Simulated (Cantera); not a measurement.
A freely propagating, adiabatic, planar premixed flame of 4.98 % C2H6, 15.8 % O2, 79.2 % N2, unburnt at 698 K and 9.87 atm; mixture-averaged transport, grid criteria slope 0.08 and curve 0.16, no radiation.

Detailed kinetics in Cantera: GRI-Mech 3.0 (53 species, 325 reactions). Burning velocities carry a grid error of a few per cent, more on coarse grids.

### Question
Predict: laminar burning velocity; thermal thickness; peak x(CH3); peak x(HCN); peak x(H2).

### Answer
```
Property                      Value
------------------------  ---------
laminar burning velocity  67.8 cm/s
thermal thickness         0.0571 mm
peak x(CH3)                 0.00122
peak x(HCN)                 8.82e-6
peak x(H2)                   0.0162
```
